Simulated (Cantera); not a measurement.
Standard-state values (1 bar) from the NASA 1993 polynomials, evaluated with Cantera. Values are per mole of reaction as written; species without (g) are pure solids or liquids, kept so even where they would boil at 1 bar.

Task: Between 923 and 1223 K, where is each reaction favourable under standard conditions?
- 2 CuF2 + C2H2(g) → CH2F2(g) + 2 Cu + CF2(g)

Result: 
- 2 CuF2 + C2H2(g) → CH2F2(g) + 2 Cu + CF2(g): ΔG° is 53 kJ at 923 K and 25 kJ at 1223 K; it stays positive (K < 1). ΔH° is 54 kJ and ΔS° 23 J/K at 1223 K.
